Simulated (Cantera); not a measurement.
Predominance diagram of Cr at 1900 K against the partial pressures of O2 and N2 (log10, bar). Cantera with NASA thermochemical tables; ideal gases at 1 bar, condensed phases pure. Candidates: Cr(s), CrN(s), Cr2N(s), Cr2O3(s). Only these pure phases compete in this equilibrium. 

Which phase is stable at these pairs, and which metal-bearing vapour leads over it? (-7.8, -1); (-12.2, -8); (-17.4, -10); (-14.8, -7); (-13, -1); (-9.6, -2); (-16.5, 1)


```tsv
log p(O2)	log p(N2)	phase	chief vapour	log p (bar)
-7.8	-1	Cr2O3(s)	Cr	-6.4
-12.2	-8	Cr(s)	Cr	-3.5
-17.4	-10	Cr(s)	Cr	-3.5
-14.8	-7	Cr(s)	Cr	-3.5
-13	-1	Cr(s)	Cr	-3.5
-9.6	-2	Cr2O3(s)	Cr	-5.1
-16.5	1	Cr2N(s)	Cr	-3.6
```
